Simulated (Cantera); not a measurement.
A freely propagating, adiabatic, planar premixed flame of C2H6 : O2 : N2 = 1 : 4.93 : 24.2 (molar parts), equivalence ratio 0.71, unburnt at 600 K and 0.280 bar; mixture-averaged transport, grid criteria slope 0.08 and curve 0.16, no radiation.

Computed with Cantera and GRI-Mech 3.0 (53 species, 325 reactions). Burning velocities carry a grid error of a few per cent, more on coarse grids.

Problem. What does this change do: N2 24.2 to 19 parts?

Solution. 
```tsv
quantity	before	after
laminar burning velocity	85.1 cm/s	125 cm/s
thermal thickness	1.40 mm	1.07 mm
peak x(H2O2)	5.72e-5	4.40e-5
peak x(CO)	0.0352	0.0453
peak x(OH)	0.00508	0.00828
```

Problem. What does this change do: 0.43 parts CO2 added?

Solution. 
```tsv
quantity	before	after
laminar burning velocity	85.1 cm/s	79.0 cm/s
thermal thickness	1.40 mm	1.47 mm
peak x(H2O2)	5.72e-5	6.35e-5
peak x(CO)	0.0352	0.0346
peak x(OH)	0.00508	0.00470
```
